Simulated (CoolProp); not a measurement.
A single-stage vapour-compression cycle with R1234ze(E): evaporating at 261.15 K (dew point), condensing at 294.15 K (bubble point), superheat 5 K, subcooling 8 K, compressor efficiency 0.65, no pressure losses. Each further row changes one setting.

The numbers come from the reference Helmholtz-energy equation of state, Thol 2016 in CoolProp.

```
case                              cooling COP  pressure ratio  discharge temperature (K)  refrigerating effect (kJ/kg)  volumetric capacity (kJ/m³)
--------------------------------  -----------  --------------  -------------------------  ----------------------------  ---------------------------
as stated                                4.73            3.24                      311.1                           163                         1200
evaporating temperature 266.15 K          [?]             [?]                      308.9                           166                         1480
condensing temperature 289.15 K          5.71             [?]                      304.9                           169                         1250
subcooling 13 K                           [?]            3.24                      311.1                           169                         1250
superheat 15 K                           4.76            3.24                      321.7                           171                         1210
compressor efficiency 0.55                [?]            3.24                      317.6                           163                         1200
```

**Question.** What belongs in the gaps?

**Answer.** 
- evaporating temperature 266.15 K, cooling COP: 5.80
- evaporating temperature 266.15 K, pressure ratio: 2.66
- condensing temperature 289.15 K, pressure ratio: 2.77
- subcooling 13 K, cooling COP: 4.93
- compressor efficiency 0.55, cooling COP: 4.00
